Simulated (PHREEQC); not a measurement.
Part of a PHREEQC output (ion-association model, phreeqc.dat) (species under 1e-09 mol/kgw left out):

```
Initial solution 1.

-----------------------------Solution composition------------------------------

	Elements           Molality       Moles

	Ca                4.500e-02   4.500e-02
	Cl                9.000e-02   9.000e-02
	Na                9.180e-05   9.180e-05
	P                 3.060e-05   3.060e-05

----------------------------Description of solution----------------------------

                                       pH  =   8.836      Charge balance
                                       pe  =   4.000
    Specific Conductance (µS/cm,  25°C)  = 9158
                        Density (g/cm³)  =   1.00115
                               Volume (L)  =   1.00384
                        Activity of water  =   0.998
                 Ionic strength (mol/kgw)  =   1.350e-01
                       Mass of water (kg)  =   1.000e+00
                 Total alkalinity (eq/kg)  =   6.120e-05
                       Temperature (°C)  =  25.00
                  Electrical balance (eq)  =   9.041e-17
 Percent error, 100*(Cat-|An|)/(Cat+|An|)  =   0.00
                               Iterations  =   8
                                  Total H  = 1.110125e+02
                                  Total O  = 5.550635e+01

----------------------------Distribution of species----------------------------

                                               Log       Log       Log    mole V
   Species          Molality    Activity  Molality  Activity     Gamma  cm³/mol

   OH-             9.369e-06   6.918e-06    -5.028    -5.160    -0.132     -3.64
   H+              1.795e-09   1.460e-09    -8.746    -8.836    -0.090      0.00
   H2O             5.551e+01   9.977e-01     1.744    -0.001     0.000     18.07
Ca            4.500e-02
   Ca+2            4.497e-02   1.613e-02    -1.347    -1.792    -0.445    -17.34
   CaPO4-          1.888e-05   1.454e-05    -4.724    -4.837    -0.113     (0)
   CaHPO4          8.696e-06   8.971e-06    -5.061    -5.047     0.014     (0)
   CaOH+           2.392e-06   1.830e-06    -5.621    -5.738    -0.116     (0)
   CaH2PO4+        1.278e-08   9.843e-09    -7.893    -8.007    -0.113     (0)
Cl            9.000e-02
   Cl-             9.000e-02   6.702e-02    -1.046    -1.174    -0.128     18.39
Na            9.180e-05
   Na+             9.180e-05   7.053e-05    -4.037    -4.152    -0.114     -1.03
P             3.060e-05
   CaPO4-          1.888e-05   1.454e-05    -4.724    -4.837    -0.113     (0)
   CaHPO4          8.696e-06   8.971e-06    -5.061    -5.047     0.014     (0)
   HPO4-2          2.976e-06   1.014e-06    -5.526    -5.994    -0.467      7.98
   H2PO4-          3.096e-08   2.385e-08    -7.509    -7.623    -0.113     33.68
   CaH2PO4+        1.278e-08   9.843e-09    -7.893    -8.007    -0.113     (0)
   PO4-3           4.298e-09   3.132e-10    -8.367    -9.504    -1.137    -20.52

------------------------------Saturation indices-------------------------------

  Phase               SI** log IAP   log K(298 K,   1 atm)

  H2(g)           -25.72    -28.82   -3.10  H2
  H2O(g)           -1.50     -0.00    1.50  H2O
  Halite           -6.90     -5.33    1.57  NaCl
  Hydroxyapatite   11.82      8.40   -3.42  Ca5(PO4)3OH
  O2(g)           -31.85    -34.74   -2.89  O2

**For a gas, SI = log10(fugacity). Fugacity = pressure * phi / 1 atm.
  For ideal gases, phi = 1.
```

### Question
What share of the P does its main species hold, and what mean charge does dissolved P carry?

### Answer
CaPO4- holds 62 % of the P; over all its species the charge per P is -0.81.

This is a speciation only: nothing precipitates in the calculation. Examples of supersaturated solids here: Hydroxyapatite. Others may be too. Rows of some solids may be left out of the saturation table. The pe isn't typed and stays at its default of 4, so the indices of metals, sulfur and redox gases mean little.
